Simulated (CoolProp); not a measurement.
CHF3 (R23) at 304.96 K and 0.186 MPa is throttled through a valve to 0.0572 MPa with no heat exchange. Each further row changes one setting.

Model: reference Helmholtz-energy equation of state, Penoncello 2003, in CoolProp.

| case | temperature change (K) | final density (kg/m³) |
|---|---|---|
| as stated | (withheld) | (withheld) |
| outlet pressure 0.0172 MPa | (withheld) | (withheld) |
| outlet pressure 0.0744 MPa | (withheld) | (withheld) |

Problem. What belongs in the gaps?

Solution. 
- as stated, temperature change (K): -1.5
- as stated, final density (kg/m³): 1.59
- outlet pressure 0.0172 MPa, temperature change (K): -2.0
- outlet pressure 0.0172 MPa, final density (kg/m³): 0.479
- outlet pressure 0.0744 MPa, temperature change (K): -1.3
- outlet pressure 0.0744 MPa, final density (kg/m³): 2.07
